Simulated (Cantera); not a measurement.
Cantera with NASA thermochemical tables; ideal gases at 1 bar, condensed phases pure. Values are per mole of reaction as written; species without (g) are pure solids or liquids, kept so even where they would boil at 1 bar.

PbF2 → Pb(g) + F2(g), with ΔH° = 872.1 kJ and ΔS° = 265.1 J/K at 300 K.

Task: How far is the shortcut ΔG° ≈ ΔH°(300 K) − T·ΔS°(300 K) from the full temperature-dependent value at 648, 848, 1048, 1248, 1448, 1648, 1848, 2048, 2248 K?

Result: 
```json
[
 {"T (K)": "648", "shortcut (kJ)": "700.4", "full (kJ)": "704.0", "difference (kJ)": "-3.6", "difference in log10 K": "0.29", "condensed phases": "PbF2(s)"},
 {"T (K)": "848", "shortcut (kJ)": "647.3", "full (kJ)": "657.8", "difference (kJ)": "-10.4", "difference in log10 K": "0.64", "condensed phases": "PbF2(s)"},
 {"T (K)": "1048", "shortcut (kJ)": "594.3", "full (kJ)": "613.9", "difference (kJ)": "-19.6", "difference in log10 K": "0.98", "condensed phases": "PbF2(s)"},
 {"T (K)": "1248", "shortcut (kJ)": "541.3", "full (kJ)": "573.2", "difference (kJ)": "-31.9", "difference in log10 K": "1.34", "condensed phases": "PbF2(l)"},
 {"T (K)": "1448", "shortcut (kJ)": "488.3", "full (kJ)": "534.9", "difference (kJ)": "-46.6", "difference in log10 K": "1.68", "condensed phases": "PbF2(l)"},
 {"T (K)": "1648", "shortcut (kJ)": "435.3", "full (kJ)": "497.9", "difference (kJ)": "-62.6", "difference in log10 K": "1.99", "condensed phases": "PbF2(l)"},
 {"T (K)": "1848", "shortcut (kJ)": "382.3", "full (kJ)": "462.1", "difference (kJ)": "-79.9", "difference in log10 K": "2.26", "condensed phases": "PbF2(l)"},
 {"T (K)": "2048", "shortcut (kJ)": "329.3", "full (kJ)": "427.3", "difference (kJ)": "-98.1", "difference in log10 K": "2.50", "condensed phases": "PbF2(l)"},
 {"T (K)": "2248", "shortcut (kJ)": "276.2", "full (kJ)": "393.4", "difference (kJ)": "-117.2", "difference in log10 K": "2.72", "condensed phases": "PbF2(l)"}
]
```
The shortcut ignores heat capacities and the phase changes listed.
